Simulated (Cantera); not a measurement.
Mixture: C2H4 : O2 : N2 = 1 : 5 : 18.8 (molar parts), equivalence ratio 0.60, at 5.00 bar, adiabatic and at constant pressure. Ignition delay is the time to a rise of 400 K.

Model: GRI-Mech 3.0 (53 species, 325 reactions), integrated in Cantera. GRI-Mech 3.0 was tuned for natural gas; its chemistry of ethylene as a main component is partial and can be far from experiment.

### Question
What does this change do: C2H4 1 to 0.75 parts?

### Answer
```
quantity                                               before      after
--------------------------------------------------  ---------  ---------
delay at 1200 K                                      0.698 ms   0.685 ms
delay at 1400 K                                       20.1 µs    22.5 µs
delay at 1600 K                                       6.37 µs    7.36 µs
delay at 1800 K                                       3.23 µs    3.79 µs
delay at 2000 K                                       1.94 µs    2.36 µs
apparent activation energy between 1800 and 2000 K  76 kJ/mol  71 kJ/mol
```
Where the delays flatten at high temperature, the 400 K rule measures the pace of heat release, not the induction time.
